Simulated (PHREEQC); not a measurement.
PHREEQC input (Pitzer model, pitzer.dat):

```
SOLUTION 1
  temp 27
  units mol/kgw
  pH 7 charge
  Cl 5.9
  K 4.2
  Ba 0.85
  Si 0.00014
END
```

Output (species under 1e-10 mol/kgw left out):

```
Initial solution 1.

-----------------------------Solution composition------------------------------

	Elements           Molality       Moles

	Ba                8.500e-01   8.500e-01
	Cl                5.900e+00   5.900e+00
	K                 4.200e+00   4.200e+00
	Si                1.400e-04   1.400e-04

----------------------------Description of solution----------------------------

                                       pH  =   6.402      Charge balance
                                       pe  =   4.000
    Specific Conductance (µS/cm,  27°C)  = 250454
                        Density (g/cm³)  =   1.27291
                               Volume (L)  =   1.17064
                        Activity of water  =   0.850
                 Ionic strength (mol/kgw)  =   6.750e+00
                       Mass of water (kg)  =   1.000e+00
                 Total alkalinity (eq/kg)  =  -4.149e-16
                       Temperature (°C)  =  27.00
                  Electrical balance (eq)  =   1.019e-11
 Percent error, 100*(Cat-|An|)/(Cat+|An|)  =   0.00
                               Iterations  =  15
                         Gamma iterations  =   6
                      Osmotic coefficient  =   0.82271
                         Density of water  =   0.99651
                                  Total H  = 1.110130e+02
                                  Total O  = 5.550678e+01

----------------------------Distribution of species----------------------------

                                                    MacInnes  MacInnes
                                MacInnes       Log       Log       Log    mole V
   Species          Molality    Activity  Molality  Activity     Gamma  cm³/mol

   H+              2.459e-07   3.966e-07    -6.609    -6.402     0.208      0.00
   OH-             3.653e-08   2.523e-08    -7.437    -7.598    -0.161      5.79
   H2O             5.551e+01   8.502e-01     1.744    -0.070     0.000     18.08
Ba            8.500e-01
   Ba+2            8.500e-01   5.072e-02    -0.071    -1.295    -1.224     -5.39
Cl            5.900e+00
   Cl-             5.900e+00   3.732e+00     0.771     0.572    -0.199     20.25
K             4.200e+00
   K+              4.200e+00   1.666e+00     0.623     0.222    -0.402     12.45
Si            1.400e-04
   H4SiO4          1.398e-04   1.229e-04    -3.855    -3.910    -0.056     51.91
   H3SiO4-         2.093e-07   4.894e-08    -6.679    -7.310    -0.631     30.48

------------------------------Saturation indices-------------------------------

  Phase               SI** log IAP   log K(300 K,   1 atm)

  Chalcedony       -0.24     -3.77   -3.53  SiO2
  H2O(g)           -1.52     -0.07    1.45  H2O
  Quartz            0.18     -3.77   -3.95  SiO2
  SiO2(a)          -1.13     -3.77   -2.64  SiO2
  Sylvite          -0.13      0.79    0.92  KCl

**For a gas, SI = log10(fugacity). Fugacity = pressure * phi / 1 atm.
  For ideal gases, phi = 1.
```

Precipitation was switched off in this run. In brines, pH and single-ion activities rest on the MacInnes convention. Rows of some solids may be left out of the saturation table. The pe isn't typed and stays at its default of 4, so the indices of metals, sulfur and redox gases mean little.
